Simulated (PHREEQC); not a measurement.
Part of a PHREEQC output (ion-association model, wateq4f.dat) (species under 1e-09 mol/kgw left out):

```
Initial solution 1.

-----------------------------Solution composition------------------------------

	Elements           Molality       Moles

	Cl                2.118e-02   2.118e-02
	Na                8.200e-02   8.200e-02
	Ni                8.800e-05   8.800e-05
	P                 6.100e-02   6.100e-02
	S(6)              2.900e-01   2.900e-01
	Zn                2.900e-01   2.900e-01

----------------------------Description of solution----------------------------

                                       pH  =   4.413      Charge balance
                                       pe  =   4.000
                        Activity of water  =   0.991
                 Ionic strength (mol/kgw)  =   6.214e-01
                       Mass of water (kg)  =   1.000e+00
                 Total alkalinity (eq/kg)  =   9.625e-17
                       Temperature (°C)  =  25.00
                  Electrical balance (eq)  =   1.614e-13
 Percent error, 100*(Cat-|An|)/(Cat+|An|)  =   0.00
                               Iterations  =  10
                                  Total H  = 1.111344e+02
                                  Total O  = 5.691022e+01

----------------------------Distribution of species----------------------------

                                               Log       Log       Log    mole V
   Species          Molality    Activity  Molality  Activity     Gamma  cm³/mol

   H+              5.099e-05   3.862e-05    -4.292    -4.413    -0.121      0.00
   H2O             5.551e+01   9.909e-01     1.744    -0.004     0.000     18.07
Cl            2.118e-02
   Cl-             1.948e-02   1.225e-02    -1.710    -1.912    -0.202     (0)
   ZnCl+           1.669e-03   1.059e-03    -2.777    -2.975    -0.197     (0)
   ZnCl2           1.177e-05   1.358e-05    -4.929    -4.867     0.062     (0)
   NiCl+           6.089e-07   4.517e-07    -6.215    -6.345    -0.130     (0)
   ZnCl3-          2.942e-07   1.867e-07    -6.531    -6.729    -0.197     (0)
   ZnOHCl          2.898e-07   3.344e-07    -6.538    -6.476     0.062     (0)
   NiCl2           1.741e-08   2.008e-08    -7.759    -7.697     0.062     (0)
   ZnCl4-2         5.754e-09   1.146e-09    -8.240    -8.941    -0.701     (0)
Na            8.200e-02
   Na+             7.582e-02   5.357e-02    -1.120    -1.271    -0.151     (0)
   NaSO4-          6.169e-03   4.193e-03    -2.210    -2.377    -0.168     (0)
   NaHPO4-         1.015e-05   6.901e-06    -4.993    -5.161    -0.168     (0)
Ni            8.800e-05
   Ni+2            4.850e-05   1.468e-05    -4.314    -4.833    -0.519     (0)
   NiSO4           3.875e-05   4.471e-05    -4.412    -4.350     0.062     (0)
   NiCl+           6.089e-07   4.517e-07    -6.215    -6.345    -0.130     (0)
   Ni(SO4)2-2      1.239e-07   3.750e-08    -6.907    -7.426    -0.519     (0)
   NiCl2           1.741e-08   2.008e-08    -7.759    -7.697     0.062     (0)
P             6.100e-02
   H2PO4-          6.046e-02   4.110e-02    -1.219    -1.386    -0.168     (0)
   HPO4-2          3.318e-04   6.607e-05    -3.479    -4.180    -0.701     (0)
   H3PO4           2.025e-04   2.337e-04    -3.694    -3.631     0.062     (0)
   NaHPO4-         1.015e-05   6.901e-06    -4.993    -5.161    -0.168     (0)
S(6)          2.900e-01
   ZnSO4           1.020e-01   1.177e-01    -0.992    -0.929     0.062     (0)
   SO4-2           8.305e-02   1.562e-02    -1.081    -1.806    -0.726     (0)
   Zn(SO4)2-2      4.934e-02   1.494e-02    -1.307    -1.826    -0.519     (0)
   NaSO4-          6.169e-03   4.193e-03    -2.210    -2.377    -0.168     (0)
   HSO4-           8.993e-05   5.864e-05    -4.046    -4.232    -0.186     (0)
   NiSO4           3.875e-05   4.471e-05    -4.412    -4.350     0.062     (0)
   Ni(SO4)2-2      1.239e-07   3.750e-08    -6.907    -7.426    -0.519     (0)
Zn            2.900e-01
   Zn+2            1.370e-01   3.213e-02    -0.863    -1.493    -0.630     (0)
   ZnSO4           1.020e-01   1.177e-01    -0.992    -0.929     0.062     (0)
   Zn(SO4)2-2      4.934e-02   1.494e-02    -1.307    -1.826    -0.519     (0)
   ZnCl+           1.669e-03   1.059e-03    -2.777    -2.975    -0.197     (0)
   ZnCl2           1.177e-05   1.358e-05    -4.929    -4.867     0.062     (0)
   ZnOH+           1.219e-06   9.041e-07    -5.914    -6.044    -0.130     (0)
   ZnCl3-          2.942e-07   1.867e-07    -6.531    -6.729    -0.197     (0)
   ZnOHCl          2.898e-07   3.344e-07    -6.538    -6.476     0.062     (0)
   ZnCl4-2         5.754e-09   1.146e-09    -8.240    -8.941    -0.701     (0)

------------------------------Saturation indices-------------------------------

  Phase               SI** log IAP   log K(298 K,   1 atm)

  Bianchite        -1.56     -3.32   -1.76  ZnSO4:6H2O
  Bunsenite        -8.46      3.99   12.45  NiO
  Goslarite        -1.37     -3.33   -1.96  ZnSO4:7H2O
  H2(g)           -16.83    -19.98   -3.15  H2
  H2O(g)           -1.51     -0.00    1.51  H2O
  Halite           -4.77     -3.18    1.58  NaCl
  Mirabilite       -3.27     -4.39   -1.11  Na2SO4:10H2O
  Morenosite       -4.31     -6.67   -2.36  NiSO4:7H2O
  Ni(OH)2          -6.81      3.99   10.80  Ni(OH)2
  Ni3(PO4)2        -7.43    -38.73  -31.30  Ni3(PO4)2
  Ni4(OH)6SO4     -26.68      5.32   32.00  Ni4(OH)6SO4
  O2(g)           -49.54    -52.44   -2.89  O2
  Retgersite       -4.62     -6.66   -2.04  NiSO4:6H2O
  Thenardite       -4.17     -4.35   -0.18  Na2SO4
  Zincite(c)       -3.81      7.33   11.14  ZnO
  Zincosite        -6.31     -3.30    3.01  ZnSO4
  Zn(OH)2-a        -5.12      7.33   12.45  Zn(OH)2
  Zn(OH)2-b        -4.42      7.33   11.75  Zn(OH)2
  Zn(OH)2-c        -4.87      7.33   12.20  Zn(OH)2
  Zn(OH)2-e        -4.17      7.33   11.50  Zn(OH)2
  Zn(OH)2-g        -4.38      7.33   11.71  Zn(OH)2
  Zn2(OH)2SO4      -3.47      4.03    7.50  Zn2(OH)2SO4
  Zn2(OH)3Cl       -6.87      8.33   15.20  Zn2(OH)3Cl
  Zn3(PO4)2:4w      3.32    -28.72  -32.04  Zn3(PO4)2:4H2O
  Zn3O(SO4)2      -18.29      0.73   19.02  ZnO:2ZnSO4
  Zn4(OH)6SO4      -9.72     18.68   28.40  Zn4(OH)6SO4
  Zn5(OH)8Cl2     -14.52     23.98   38.50  Zn5(OH)8Cl2
  ZnCl2           -12.35     -5.32    7.03  ZnCl2
  ZnMetal         -35.25     -9.49   25.76  Zn
  ZnO(a)           -3.98      7.33   11.31  ZnO
  ZnSO4:H2O        -2.73     -3.30   -0.57  ZnSO4:H2O

**For a gas, SI = log10(fugacity). Fugacity = pressure * phi / 1 atm.
  For ideal gases, phi = 1.
```

Question: What share of the Zn does its main species hold, and what mean charge does dissolved Zn carry?

Answer: Zn+2 holds 47 % of the Zn; over all its species the charge per Zn is 0.61.

Precipitation was switched off in this run. Saturation is exceeded, for instance for Zn3(PO4)2:4w; the values hold only as long as no solid forms. H3PO4, which wateq4f.dat lacks, is added to it with the constant of phreeqc.dat. The database has no phosphate complexes of Zn, Ni. Rows of some solids may be left out of the saturation table. The pe isn't typed and stays at its default of 4, so the indices of metals, sulfur and redox gases mean little.
